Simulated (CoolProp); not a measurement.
The fluid at 382.33 K and 21.7 MPa (liquid) is heated at constant pressure to 415.1 K. The same conditions are run with several fluids, on thermodynamics alone (safety and materials aside).

Values from CoolProp's reference Helmholtz-energy equation of state of each fluid (R1234ze(Z): Akasaka 2019; R141b: Lemmon 2006; isobutane: Bücker 2006; R245fa: Akasaka 2015; isobutene: Lemmon 2005).

```tsv
fluid	heat (kJ/kg)	final phase	final density (kg/m³)
R1234ze(Z)	46.3	liquid	1020
R141b	40.7	liquid	1070
isobutane	90.5	supercritical	470
R245fa	47.2	liquid	1120
isobutene	87.1	liquid	498
```
